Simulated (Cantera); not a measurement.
Input (Python, Cantera) and output of one run.

```python
import numpy as np
import cantera as ct

gas_names = """
    C CF CF2 CF3 CF4 CH CHF3 CH2 CH2F2 CH3 CH3F CH4 C2 C2F2 C2F4 C2H C2HF C2H2,acetylene C2H2,vinylidene
    C2H3,vinyl C2H4 C2H5 C2H6 C3 C3H3,propargyl C3H4,allene C3H4,propyne C3H4,cyclo- C3H5,allyl
    C3H6,propylene C3H6,cyclo- C3H7,n-propyl C3H7,i-propyl C3H8 C4 C4H2 C4H4,1,3-cyclo- C4H6,butadiene
    C4H6,2-butyne C4H6,cyclo- C4H8,1-butene C4H8,cis2-buten C4H8,tr2-butene C4H8,isobutene C4H8,cyclo-
    C4H9,n-butyl C4H9,i-butyl C4H9,s-butyl C4H9,t-butyl C4H10,isobutane C4H10,n-butane C5 C5H6,1,3cyclo-
    C5H8,cyclo- C5H10,1-pentene C5H10,cyclo- C5H11,pentyl C5H11,t-pentyl C5H12,n-pentane C5H12,i-pentane
    CH3C(CH3)2CH3 C6H2 C6H5,phenyl C6H6 C6H10,cyclo- C6H12,1-hexene C6H12,cyclo- C6H13,n-hexyl
    C7H7,benzyl C7H8 C7H14,1-heptene C7H15,n-heptyl C7H16,n-heptane C8H8,styrene C8H10,ethylbenz
    C8H16,1-octene C8H17,n-octyl C8H18,isooctane C8H18,n-octane C9H19,n-nonyl C10H8,naphthale
    C10H21,n-decyl C12H9,o-bipheny C12H10,bipheny F F2 H HF H2 H2F2 H3F3 H4F4 H5F5 H6F6 H7F7 Si SiC SiC2
    SiC4H12 SiF SiF2 SiF3 SiF4 SiH SiHF3 SiH2 SiH2F2 SiH3 SiH3F SiH4 Si2 Si2C Si3
""".split()
cond_names = """
    C(gr) C6H6(L) C7H8(L) C8H18(L),n-octa Si(cr) Si(L) SiC(b)
""".split()


def load(file, names, dense=False):
    # The tables refer to 1 bar. Condensed volumes are neglected.
    table = {s.name: s for s in ct.Species.list_from_file(file)}
    out = []
    for n in names:
        d = dict(table[n].input_data)
        d["thermo"] = dict(d["thermo"], **{"reference-pressure": 1e5})
        if dense:
            d["equation-of-state"] = {"model": "constant-volume", "density": "1e6 g/cm^3"}
        out.append(ct.Species.from_dict(d))
    return out


gas = ct.Solution(thermo="ideal-gas", species=load("nasa_gas.yaml", gas_names))
cond = {s.name: ct.Solution(thermo="fixed-stoichiometry", species=[s], name=s.name)
        for s in load("nasa_condensed.yaml", cond_names, dense=True)}
atoms = {
    'CH3F': {'C': 1, 'H': 3, 'F': 1},
    'Si': {'Si': 1},
    'H2': {'H': 2},
    'CH4': {'C': 1, 'H': 4},
}
top_T = {'C(gr)': 4500, 'SiC(b)': 3050}  # K; cautious upper limits of use, not melting points


def equilibrate(T, P, feed):
    n = {}
    for name, mol in feed.items():
        for a, k in atoms[name].items():
            n[a] = n.get(a, 0.0) + k * mol
    gas.TPX = T, P, n
    mass = sum(n.values()) * gas.mean_molecular_weight
    gas.equilibrate("TP")
    valid = [c for c in cond.values() if c.min_temp <= T <= top_T.get(c.name, c.max_temp)]
    mix = ct.Mixture([(gas, mass / gas.mean_molecular_weight)] + [(c, 0.0) for c in valid])
    mix.T, mix.P = T, P
    mix.equilibrate("TP", solver="vcs", rtol=1e-11, max_steps=5000)
    return mix


results = []
T = 2973  # K
P = 133.322  # Pa
for m in [0.72, 0.94, 1.2, 1.6, 2.1, 2.7, 3.5, 4.6, 6]:
    feed = {'CH3F': 1, 'Si': 0.72, 'H2': m, 'CH4': 0.012}  # mol
    mix = equilibrate(T, P, feed)
    results.append((T, P, feed, dict(zip(mix.species_names, mix.species_moles))))

top = {s: max(r[3][s] / sum(r[3][g] for g in gas_names) for r in results) for s in gas_names}
cols = sorted((s for s in top if top[s] > 0.001), key=lambda s: -top[s])[:8]
seen = [c for c in cond_names if any(r[3].get(c, 0) > 1e-12 for r in results)]
print("log10 of partial pressures in bar; condensed amounts in mol")
print(f"{'n(H2)':>10s}" + "".join(f"{s[:9]:>10s}" for s in cols + seen))
for T, P, feed, n in results:
    ng = sum(n[g] for g in gas_names)
    print(f"{feed['H2']:10.4g}" + "".join(f"{np.log10(max(n[s] / ng * P / 1e5, 1e-99)):10.3f}" for s in cols)
          + "".join(f"{n.get(c, 0):10.4g}" for c in seen))
```

It prints:

```
log10 of partial pressures in bar; condensed amounts in mol
     n(H2)         H        HF        Si        H2        C3      SiC2         F         C
      0.72    -3.073    -3.764    -3.948    -4.470    -4.343    -4.519    -4.596    -4.645
      0.94    -3.060    -3.785    -3.968    -4.444    -4.376    -4.561    -4.631    -4.656
       1.2    -3.047    -3.810    -3.991    -4.418    -4.413    -4.608    -4.669    -4.668
       1.6    -3.031    -3.847    -4.025    -4.386    -4.464    -4.676    -4.722    -4.685
       2.1    -3.015    -3.890    -4.064    -4.354    -4.520    -4.753    -4.781    -4.704
       2.7    -3.001    -3.938    -4.107    -4.325    -4.581    -4.836    -4.843    -4.724
       3.5    -2.986    -3.995    -4.159    -4.297    -4.651    -4.935    -4.914    -4.747
       4.6    -2.972    -4.063    -4.221    -4.269    -4.734    -5.053    -4.997    -4.775
         6    -2.960    -4.138    -4.290    -4.244    -4.825    -5.181    -5.083    -4.805
```

Method: chemical equilibrium by Gibbs-energy minimisation in Cantera with the NASA 1993 tables (ideal gas, pure condensed phases). The tables' values for SiF, SiF2, SiF3 are old estimates; treat these amounts as uncertain.
